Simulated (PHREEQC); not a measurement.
1.8 mol of Pyrite (FeS2) reacts with 1 kg of water holding 0.015 mol/kgw Na2CO3 and 0.00026 mol/kgw NaCl at 25 °C by the database's rate law, with log area 1 (m² per mol), exponents 0.67, 0.5 (O2) and -0.11 (H+). O2 is buffered at 0.21 atm. No CO2 enters from the air. No other solid was allowed to form.

Computed with PHREEQC (ion-association model, phreeqc.dat).

| time (s) | pH | dissolved Fe (mol/kgw) | dissolved S (mol/kgw) |
|---|---|---|---|
| 70000 | 9.85 | 0.00180 | 0.00360 |
| 111000 | 9.31 | 0.00267 | 0.00533 |
| 176000 | 8.00 | 0.00377 | 0.00755 |
| 279000 | 6.96 | 0.00500 | 0.0100 |
| 442000 | 6.40 | 0.00664 | 0.0133 |
| 700000 | 5.68 | 0.00886 | 0.0177 |
| 1110000 | 4.51 | 0.0116 | 0.0231 |
| 2790000 | 3.35 | 0.0195 | 0.0389 |
| 4420000 | 3.01 | 0.0261 | 0.0522 |
| 7000000 | 2.55 | 0.0356 | 0.0712 |
| 1.11e7 | 2.15 | 0.0490 | 0.0979 |
| 1.76e7 | 1.90 | 0.0683 | 0.137 |
| 2.79e7 | 1.70 | 0.0969 | 0.194 |
| 4.42e7 | 1.54 | 0.139 | 0.278 |
| 7.00e7 | 1.40 | 0.201 | 0.403 |

Along this series the solution becomes supersaturated in solids that the run did not let form, among them Hematite.
